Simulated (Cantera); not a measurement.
Reactions in the system Cr-N-O

Standard-state values (1 bar) from the NASA 1993 polynomials, evaluated with Cantera. Values are per mole of reaction as written; species without (g) are pure solids or liquids, kept so even where they would boil at 1 bar.

Cr₂O₃ + N(g) ⇌ CrN + CrO₃(g)

```
T (K)  ΔH° (kJ)  ΔS° (J/K)  ΔG° (kJ)  log10 K
-----  --------  ---------  --------  -------
300       252.2       70.1     231.1   -40.25
1498      231.1       39.4     172.1    -6.00
1548      230.3       38.9     170.1    -5.74
1598      229.5       38.3     168.2    -5.50
1648      228.7       37.9     166.3    -5.27
1698      227.9       37.4     164.4    -5.06
1748      227.1       36.9     162.5    -4.86
1798      226.2       36.4     160.7    -4.67
1848      225.4       36.0     158.9    -4.49
```
